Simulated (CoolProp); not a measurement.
A single-stage vapour-compression cycle with the fluid: evaporating at 202.15 K (dew point), condensing at 241.15 K (bubble point), superheat 2 K, subcooling 2 K, compressor efficiency 0.65, no pressure losses. The same conditions are run with several fluids, on thermodynamics alone (safety and materials aside).

Values from CoolProp's reference Helmholtz-energy equation of state of each fluid (R115: Lemmon 2016; fluoroethane (R161): Wu 2012; hydrogen sulfide: Lemmon 2006; CHF3 (R23): Penoncello 2003; R125: Lemmon 2005; ethane: Bücker 2006).

```tsv
fluid	cooling COP	pressure ratio	discharge temperature (K)	refrigerating effect (kJ/kg)	volumetric capacity (kJ/m³)
R115	2.88	7.37	264.2	104	180
fluoroethane (R161)	2.92	8.03	322.6	389	180
hydrogen sulfide	2.80	6.19	378.7	487	565
CHF3 (R23)	2.76	5.11	307.0	183	1470
R125	2.89	7.43	275.6	136	277
ethane	2.80	4.19	295.0	369	1660
```
